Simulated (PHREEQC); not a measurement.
AlCl3 is added in steps, without added water, to 1 kg of water holding 2e-05 mol/kgw H4SiO4, at 25 °C. Oxygen is held at 0.21 atm. The system is closed to CO2. Only these solids could form: Quartz, Al(OH)3(a).

Base run: PHREEQC, ion-association model, phreeqc.dat. Each further column changes one thing. The table gives AlOH+2 (mol/kgw).

```csv
AlCl3 added (mol),base,Debye-Hückel limiting law,all activity coefficients set to 1,metal-ligand complexes left out,database wateq4f.dat
0,0,0,0,0,0
5e-06,1.71e-6,1.71e-6,1.71e-6,1.71e-6,5.27e-7
8.333e-06,2.97e-6,2.97e-6,2.98e-6,2.97e-6,…
1.333e-05,4.65e-6,4.65e-6,4.69e-6,4.65e-6,1.91e-6
1.833e-05,6.14e-6,6.14e-6,6.22e-6,6.14e-6,2.71e-6
2.167e-05,7.06e-6,7.05e-6,7.15e-6,7.06e-6,…
2.667e-05,8.34e-6,8.33e-6,8.47e-6,8.34e-6,3.93e-6
3.167e-05,9.52e-6,9.51e-6,9.70e-6,9.52e-6,4.61e-6
3.5e-05,1.03e-5,1.03e-5,1.05e-5,1.03e-5,…
4e-05,1.13e-5,1.13e-5,1.16e-5,1.13e-5,…
```

Question: Complete the blanks.

Answer: 
- 8.333e-06, database wateq4f.dat: 1.08e-6
- 2.167e-05, database wateq4f.dat: 3.21e-6
- 3.5e-05, database wateq4f.dat: 5.05e-6
- 4e-05, database wateq4f.dat: 5.69e-6

 phreeqc.dat and wateq4f.dat share most of their constants, so their agreement is no independent check. Solids allowed in the column 'database wateq4f.dat': Boehmite, SiO2(a).
